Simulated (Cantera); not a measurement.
# Adiabatic ignition

An adiabatic, constant-pressure homogeneous reactor starts with C2H4 : O2 : N2 = 1 : 1.3 : 4.9 (molar parts), equivalence ratio 2.3, at 1675 K and 6.80 bar.

Cantera simulation using GRI-Mech 3.0 (53 species, 325 reactions); the numbers are that mechanism's predictions, not measurements. GRI-Mech 3.0 was tuned for natural gas; its chemistry of ethylene as a main component is partial and can be far from experiment.

```
t (s)     T (K)    x C2H4     x O2     x CH4     x C2H     x OH   x CH2O     x CH2
--------  -----  --------  -------  --------  --------  -------  -------  --------
1.00e-6    1675     0.139    0.180   1.07e-6  8.16e-11  1.73e-6  1.16e-5   3.64e-9
2.70e-6    2243    0.0232   0.0693   0.00394  0.000102  0.00190  0.00173  0.000571
7.28e-6    2884   1.81e-5  1.19e-5  0.000940   8.86e-5  0.00148  2.52e-5  0.000147
1.96e-5    2861   1.00e-6  7.24e-6  0.000209   9.79e-6  0.00120  3.95e-6   3.08e-5
5.29e-5    2840  8.79e-11  9.43e-6   9.89e-8   3.43e-9  0.00133  9.81e-8   1.91e-8
0.000143   2836    <1e-12  1.08e-5  8.91e-10    <1e-12  0.00141  9.34e-8  2.15e-10
0.000385   2838    <1e-12  1.10e-5  7.44e-10    <1e-12  0.00143  9.33e-8  1.80e-10
0.00104    2838    <1e-12  1.11e-5  7.22e-10    <1e-12  0.00143  9.33e-8  1.74e-10
0.00280    2838    <1e-12  1.11e-5  7.22e-10    <1e-12  0.00144  9.33e-8  1.74e-10
0.00756    2838    <1e-12  1.11e-5  7.22e-10    <1e-12  0.00144  9.33e-8  1.74e-10
0.0204     2838    <1e-12  1.11e-5  7.22e-10    <1e-12  0.00144  9.33e-8  1.74e-10
0.0550     2838    <1e-12  1.11e-5  7.22e-10    <1e-12  0.00144  9.33e-8  1.74e-10
0.148      2838    <1e-12  1.11e-5  7.22e-10    <1e-12  0.00144  9.33e-8  1.74e-10
0.400      2838    <1e-12  1.11e-5  7.22e-10    <1e-12  0.00144  9.33e-8  1.74e-10
```
x: mole fraction; the columns are a selection and need not sum to one.

```json
{
 "time_of_steepest_temperature_rise": "2.45 µs",
 "temperature at 0.400 s": "2838 K",
 "equilibrium_temperature": "2838 K",
 "x(C2H4) at 0.400 s": "<1e-12 (gas-phase equilibrium <1e-12)",
 "x(O2) at 0.400 s": "1.11e-5 (gas-phase equilibrium 1.11e-5)",
 "x(CH4) at 0.400 s": "7.22e-10 (gas-phase equilibrium 7.95e-10)"
}
```
